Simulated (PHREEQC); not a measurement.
PHREEQC input (ion-association model, wateq4f.dat):

```
SOLUTION 1
  temp 20
  units mmol/kgw
  pH 7 charge
  F 3.7
  Ag 1.1
  S(6) 2.2
  Na 4.4
END
```

Output (species under 1e-12 mol/kgw left out):

```
Initial solution 1.

-----------------------------Solution composition------------------------------

	Elements           Molality       Moles

	Ag                1.100e-03   1.100e-03
	F                 3.700e-03   3.700e-03
	Na                4.400e-03   4.400e-03
	S(6)              2.200e-03   2.200e-03

----------------------------Description of solution----------------------------

                                       pH  =   3.151      Charge balance
                                       pe  =   4.000
                        Activity of water  =   1.000
                 Ionic strength (mol/kgw)  =   8.247e-03
                       Mass of water (kg)  =   1.000e+00
                 Total alkalinity (eq/kg)  =  -2.600e-03
                       Temperature (°C)  =  20.00
                  Electrical balance (eq)  =  -5.195e-16
 Percent error, 100*(Cat-|An|)/(Cat+|An|)  =  -0.00
                               Iterations  =   7
                                  Total H  = 1.110150e+02
                                  Total O  = 5.551502e+01

----------------------------Distribution of species----------------------------

                                               Log       Log       Log    mole V
   Species          Molality    Activity  Molality  Activity     Gamma  cm³/mol

   H+              7.674e-04   7.060e-04    -3.115    -3.151    -0.036      0.00
   OH-             1.058e-11   9.615e-12   -10.975   -11.017    -0.042     (0)
   H2O             5.551e+01   9.998e-01     1.744    -0.000     0.000     18.05
Ag            1.100e-03
   Ag+             1.068e-03   9.717e-04    -2.972    -3.012    -0.041     (0)
   AgSO4-          2.821e-05   2.568e-05    -4.550    -4.590    -0.041     (0)
   AgF             4.255e-06   4.263e-06    -5.371    -5.370     0.001     (0)
   AgOH            1.374e-12   1.376e-12   -11.862   -11.861     0.001     (0)
F             3.700e-03
   F-              1.943e-03   1.765e-03    -2.712    -2.753    -0.042     (0)
   HF              1.706e-03   1.710e-03    -2.768    -2.767     0.001     (0)
   HF2-            1.222e-05   1.110e-05    -4.913    -4.954    -0.042     (0)
   H2F2            9.085e-06   9.103e-06    -5.042    -5.041     0.001     (0)
   AgF             4.255e-06   4.263e-06    -5.371    -5.370     0.001     (0)
   NaF             4.033e-06   4.041e-06    -5.394    -5.394     0.001     (0)
Na            4.400e-03
   Na+             4.366e-03   3.978e-03    -2.360    -2.400    -0.040     (0)
   NaSO4-          2.992e-05   2.731e-05    -4.524    -4.564    -0.040     (0)
   NaF             4.033e-06   4.041e-06    -5.394    -5.394     0.001     (0)
S(6)          2.200e-03
   SO4-2           2.046e-03   1.415e-03    -2.689    -2.849    -0.160     (0)
   HSO4-           9.579e-05   8.726e-05    -4.019    -4.059    -0.041     (0)
   NaSO4-          2.992e-05   2.731e-05    -4.524    -4.564    -0.040     (0)
   AgSO4-          2.821e-05   2.568e-05    -4.550    -4.590    -0.041     (0)

------------------------------Saturation indices-------------------------------

  Phase               SI** log IAP   log K(293 K,   1 atm)

  Ag2O            -12.43      0.28   12.71  Ag2O
  AgF:4H2O         -6.26     -5.77    0.50  AgF:4H2O
  AgMetal           6.81     -7.01  -13.83  Ag
  H2(g)           -14.30    -17.43   -3.13  H2
  H2O(g)           -1.64     -0.00    1.64  H2O
  Mirabilite       -6.30     -7.65   -1.35  Na2SO4:10H2O
  O2(g)           -56.31    -59.16   -2.85  O2
  Thenardite       -7.48     -7.65   -0.17  Na2SO4

**For a gas, SI = log10(fugacity). Fugacity = pressure * phi / 1 atm.
  For ideal gases, phi = 1.
```

This is a speciation only: nothing precipitates in the calculation. Rows of some solids may be left out of the saturation table. The pe isn't typed and stays at its default of 4, so the indices of metals, sulfur and redox gases mean little.
